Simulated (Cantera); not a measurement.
Cantera with NASA thermochemical tables; ideal gases at 1 bar, condensed phases pure. Values are per mole of reaction as written; species without (g) are pure solids or liquids, kept so even where they would boil at 1 bar.

Between 300 and 2275 K, where is each reaction favourable under standard conditions?
- Ca + SF6(g) → CaF2 + SF4(g)
- Ca + SF4(g) → CaS + 4 F(g)
- 6 Ca + 2 SF6(g) → S2(g) + 6 CaF2


- Ca + SF6(g) → CaF2 + SF4(g): ΔG° is -779 kJ at 300 K and -889 kJ at 2275 K; it stays negative (K > 1). ΔH° is -711 kJ and ΔS° 78 J/K at 2275 K.
- Ca + SF4(g) → CaS + 4 F(g): ΔG° is 503 kJ at 300 K and -210 kJ at 2275 K; it changes sign between 1675 and 1875 K. ΔH° is 603 kJ and ΔS° 357 J/K at 2275 K.
- 6 Ca + 2 SF6(g) → S2(g) + 6 CaF2: ΔG° is -4726 kJ at 300 K and -4571 kJ at 2275 K; it stays negative (K > 1). ΔH° is -4421 kJ and ΔS° 66 J/K at 2275 K.
